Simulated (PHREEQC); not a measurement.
Solution (25 °C): 0.02 mol NiSO4, 0.00039 mol H3AsO4 and 0.047 mol NaHCO3 per kg of water. Closed to the air; pH follows from the charge balance.

Model: ion-association model, wateq4f.dat, run in PHREEQC.

Problem. Give the saturation index SI = log(IAP/K) of Ni3(AsO4)2:8H2O (Ni3(AsO4)2:8H2O), Ni(OH)2 (Ni(OH)2), Morenosite (NiSO4:7H2O), before anything precipitates. Which could form?

Solution. Ni3(AsO4)2:8H2O -2.73; Ni(OH)2 -1.01; Morenosite -2.75. All of them are undersaturated. (pH 6.37.)

The database has no arsenate complexes of Ni. The database's nickel carbonate constants are estimates that later reviews lower a good deal.

A positive SI says that a solid can form, not how fast.
